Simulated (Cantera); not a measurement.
Standard-state values (1 bar) from the NASA 1993 polynomials, evaluated with Cantera. Values are per mole of reaction as written; species without (g) are pure solids or liquids, kept so even where they would boil at 1 bar.

NH₃(g) + HgO → Hg + 3 H(g) + NO(g), with ΔH° = 882.1 kJ and ΔS° = 368.1 J/K at 300 K.

**Question.** How far is the shortcut ΔG° ≈ ΔH°(300 K) − T·ΔS°(300 K) from the full temperature-dependent value at 500, 525, 550, 575, 600, 625, 650, 675, 700, 725, 750 K?

**Answer.** 
| T (K) | shortcut (kJ) | full (kJ) | difference (kJ) | difference in log10 K |
|---|---|---|---|---|
| 500 | 698.0 | 696.0 | 2.0 | -0.21 |
| 525 | 688.8 | 686.4 | 2.4 | -0.24 |
| 550 | 679.6 | 676.7 | 2.9 | -0.28 |
| 575 | 670.4 | 667.0 | 3.4 | -0.31 |
| 600 | 661.2 | 657.3 | 3.9 | -0.34 |
| 625 | 652.0 | 647.5 | 4.5 | -0.37 |
| 650 | 642.8 | 637.7 | 5.1 | -0.41 |
| 675 | 633.6 | 627.9 | 5.6 | -0.44 |
| 700 | 624.4 | 618.1 | 6.2 | -0.47 |
| 725 | 615.2 | 608.3 | 6.9 | -0.49 |
| 750 | 606.0 | 598.5 | 7.5 | -0.52 |
The shortcut ignores the heat-capacity change of the reaction.
